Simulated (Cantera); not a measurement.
What does this Cantera script print?

```python
import numpy as np
import cantera as ct

gas_names = """
    C CH CH2 CH3 CH2OH CH3O CH4 CH3OH CN CO CO2 COOH C2 C2H CHCO,ketyl C2H2,acetylene C2H2,vinylidene
    CH2CO,ketene C2H3,vinyl CH3CN CH3CO,acetyl C2H4 C2H4O,ethylen CH3CHO,ethanal CH3COOH (HCOOH)2 C2H5
    C2H6 CH3OCH3 C2H5OH CCN CNC C2N2 C2O C3 C3H3,propargyl C3H4,allene C3H4,propyne C3H4,cyclo-
    C3H5,allyl C3H6,propylene C3H6,cyclo- C3H6O C3H7,n-propyl C3H7,i-propyl C3H8 C3H8O,1propanol
    C3H8O,2propanol C3O2 C4 C4H2 C4H4,1,3-cyclo- C4H6,butadiene C4H6,2-butyne C4H6,cyclo- C4H8,1-butene
    C4H8,cis2-buten C4H8,tr2-butene C4H8,isobutene C4H8,cyclo- (CH3COOH)2 C4H9,n-butyl C4H9,i-butyl
    C4H9,s-butyl C4H9,t-butyl C4H10,isobutane C4H10,n-butane C4N2 C5 C5H6,1,3cyclo- C5H8,cyclo-
    C5H10,1-pentene C5H10,cyclo- C5H11,pentyl C5H11,t-pentyl C5H12,n-pentane C5H12,i-pentane
    CH3C(CH3)2CH3 C6H2 C6H5,phenyl C6H5O,phenoxy C6H6 C6H5OH,phenol C6H10,cyclo- C6H12,1-hexene
    C6H12,cyclo- C6H13,n-hexyl C7H7,benzyl C7H8 C7H8O,cresol C7H14,1-heptene C7H15,n-heptyl
    C7H16,n-heptane C8H8,styrene C8H10,ethylbenz C8H16,1-octene C8H17,n-octyl C8H18,isooctane
    C8H18,n-octane C9H19,n-nonyl C10H8,naphthale C10H21,n-decyl C12H9,o-bipheny C12H10,bipheny H HCN HCO
    HCCN HNC HNCO HNO HNO2 HNO3 HO2 H2 HCHO,formaldehy HCOOH H2O H2O2 N NCO NH NH2 NH3 NH2OH NO NO2 NO3
    N2 N2H2 N2H4 N2O O OH O2 O3 Si SiC SiC2 SiC4H12 SiH SiH2 SiH3 SiH4 SiN SiO SiO2 Si2 Si2C Si2N Si3
""".split()
cond_names = """
    C(gr) C6H6(L) C7H8(L) C8H18(L),n-octa H2O(s) H2O(L) Si(cr) Si(L) SiC(b) SiO2(Lqz) SiO2(hqz) SiO2(L)
    Si2N2O(s) Si3N4(a)
""".split()


def load(file, names, dense=False):
    # The tables refer to 1 bar. Condensed volumes are neglected.
    table = {s.name: s for s in ct.Species.list_from_file(file)}
    out = []
    for n in names:
        d = dict(table[n].input_data)
        d["thermo"] = dict(d["thermo"], **{"reference-pressure": 1e5})
        if dense:
            d["equation-of-state"] = {"model": "constant-volume", "density": "1e6 g/cm^3"}
        out.append(ct.Species.from_dict(d))
    return out


gas = ct.Solution(thermo="ideal-gas", species=load("nasa_gas.yaml", gas_names))
cond = {s.name: ct.Solution(thermo="fixed-stoichiometry", species=[s], name=s.name)
        for s in load("nasa_condensed.yaml", cond_names, dense=True)}
atoms = {
    'SiO2': {'Si': 1, 'O': 2},
    'C': {'C': 1},
    'N2': {'N': 2},
    'CH4': {'C': 1, 'H': 4},
}
top_T = {'C(gr)': 4500, 'SiC(b)': 3050, 'Si2N2O(s)': 2100, 'Si3N4(a)': 2400}  # K; cautious upper limits of use, not melting points


def equilibrate(T, P, feed):
    n = {}
    for name, mol in feed.items():
        for a, k in atoms[name].items():
            n[a] = n.get(a, 0.0) + k * mol
    gas.TPX = T, P, n
    mass = sum(n.values()) * gas.mean_molecular_weight
    gas.equilibrate("TP")
    valid = [c for c in cond.values() if c.min_temp <= T <= top_T.get(c.name, c.max_temp)]
    mix = ct.Mixture([(gas, mass / gas.mean_molecular_weight)] + [(c, 0.0) for c in valid])
    mix.T, mix.P = T, P
    mix.equilibrate("TP", solver="vcs", rtol=1e-11, max_steps=5000)
    return mix


results = []
feed = {'SiO2': 1, 'C': 1.9, 'N2': 0.78, 'CH4': 0.8}  # mol
T = 1725  # K
for P in [10, 36, 130, 460, 1700, 6000, 22000, 77000, 280000, 1000000]:
    mix = equilibrate(T, P, feed)
    results.append((T, P, feed, dict(zip(mix.species_names, mix.species_moles))))

top = {s: max(r[3][s] / sum(r[3][g] for g in gas_names) for r in results) for s in gas_names}
cols = sorted((s for s in top if top[s] > 1e-05), key=lambda s: -top[s])[:9]
seen = [c for c in cond_names if any(r[3].get(c, 0) > 1e-12 for r in results)]
print("log10 of partial pressures in bar; condensed amounts in mol")
print(f"{'P/Pa':>10s}" + "".join(f"{s[:9]:>10s}" for s in cols + seen))
for T, P, feed, n in results:
    ng = sum(n[g] for g in gas_names)
    print(f"{P:10.4g}" + "".join(f"{np.log10(max(n[s] / ng * P / 1e5, 1e-99)):10.3f}" for s in cols)
          + "".join(f"{n.get(c, 0):10.4g}" for c in seen))
```

It prints:

```
log10 of partial pressures in bar; condensed amounts in mol
      P/Pa        H2        CO        N2       SiO         H       CH4       HCN        Si       H2O     C(gr)    SiC(b)   SiO2(L) Si2N2O(s)
        10    -4.447    -4.377    -4.752    -5.471    -5.955   -12.524    -7.607    -7.138   -11.571         0    0.8478         0         0
        36    -3.886    -3.819    -4.195    -4.910    -5.674   -11.404    -7.049    -7.136   -10.450         0     0.849         0         0
       130    -3.326    -3.261    -3.636    -4.351    -5.394   -10.285    -6.491    -7.136    -9.332         0    0.8493         0         0
       460    -2.776    -2.712    -3.087    -3.801    -5.119    -9.185    -5.941    -7.135    -8.232         0    0.8494         0         0
      1700    -2.208    -2.144    -2.519    -3.234    -4.835    -8.048    -5.373    -7.135    -7.096         0    0.8494         0         0
      6000    -1.645    -1.574    -1.999    -3.214    -4.554    -6.647    -4.556    -7.411    -6.239         0     0.813         0   0.07194
   2.2e+04    -1.052    -1.004    -1.500    -3.358    -4.257    -5.105    -3.654    -7.767    -5.433    0.3361    0.5756         0    0.2083
   7.7e+04    -0.439    -0.467    -1.196    -3.241    -3.951    -3.879    -3.195    -8.188    -4.283     1.198         0         0    0.4987
   2.8e+05     0.121     0.094    -0.636    -3.240    -3.671    -2.759    -2.635    -8.749    -3.161     1.196         0         0    0.4997
     1e+06     0.720     0.500     0.185    -3.448    -3.371    -1.560    -1.925    -9.362    -2.155     1.736         0    0.3639     0.318
```

These are equilibrium values from Cantera (NASA tables, ideal gas, pure condensed phases), not measurements of a reactor. Mutual solubility and eutectic melting of coexisting phases are not modelled. The tables hold silica as quartz up to 1696 K and as liquid above; real silica turns to tridymite and cristobalite and melts near 1996 K.
